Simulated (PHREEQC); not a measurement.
Part of a PHREEQC output (ion-association model, phreeqc.dat) (species under 1e-09 mol/kgw left out):

```
Initial solution 1.

-----------------------------Solution composition------------------------------

	Elements           Molality       Moles

	C(4)              1.956e-05   1.956e-05  Equilibrium with CO2(g)
	K                 5.200e-02   5.200e-02
	S(6)              2.600e-02   2.600e-02

----------------------------Description of solution----------------------------

                                       pH  =   5.723      Charge balance
                                       pe  =   4.000
    Specific Conductance (µS/cm,  20°C)  = 5194
                        Density (g/cm³)  =   1.00184
                               Volume (L)  =   1.00268
                        Activity of water  =   0.999
                 Ionic strength (mol/kgw)  =   7.209e-02
                       Mass of water (kg)  =   1.000e+00
                 Total alkalinity (eq/kg)  =  -6.256e-17
                       Total CO2 (mol/kg)  =   1.956e-05
                       Temperature (°C)  =  20.00
                  Electrical balance (eq)  =   3.192e-16
 Percent error, 100*(Cat-|An|)/(Cat+|An|)  =   0.00
                               Iterations  =   8
                                  Total H  = 1.110124e+02
                                  Total O  = 5.561026e+01

----------------------------Distribution of species----------------------------

                                               Log       Log       Log    mole V
   Species          Molality    Activity  Molality  Activity     Gamma  cm³/mol

   H+              2.251e-06   1.891e-06    -5.648    -5.723    -0.076      0.00
   OH-             4.592e-09   3.616e-09    -8.338    -8.442    -0.104     -4.04
   H2O             5.551e+01   9.987e-01     1.744    -0.001     0.000     18.05
C(4)          1.956e-05
   CO2             1.534e-05   1.559e-05    -4.814    -4.807     0.007     34.19
   HCO3-           4.226e-06   3.419e-06    -5.374    -5.466    -0.092     24.67
K             5.200e-02
   K+              4.905e-02   3.871e-02    -1.309    -1.412    -0.103      9.03
   KSO4-           2.955e-03   2.391e-03    -2.529    -2.622    -0.092     34.18
S(6)          2.600e-02
   SO4-2           2.304e-02   9.604e-03    -1.637    -2.018    -0.380     14.65
   KSO4-           2.955e-03   2.391e-03    -2.529    -2.622    -0.092     34.18
   HSO4-           1.980e-06   1.587e-06    -5.703    -5.800    -0.096     40.12

------------------------------Saturation indices-------------------------------

  Phase               SI** log IAP   log K(293 K,   1 atm)

  CO2(g)           -3.40     -4.81   -1.41  CO2	 Pressure   0.0 atm, phi 1.000
  H2(g)           -19.49    -22.57   -3.09  H2
  H2O(g)           -1.63     -0.00    1.63  H2O
  O2(g)           -46.02    -48.87   -2.85  O2

**For a gas, SI = log10(fugacity). Fugacity = pressure * phi / 1 atm.
  For ideal gases, phi = 1.
```

What share of the K does its main species hold, and what mean charge does dissolved K carry?

K+ holds 94 % of the K; over all its species the charge per K is 0.89.

Precipitation was switched off in this run. Rows of some solids may be left out of the saturation table. The pe isn't typed and stays at its default of 4, so the indices of metals, sulfur and redox gases mean little.
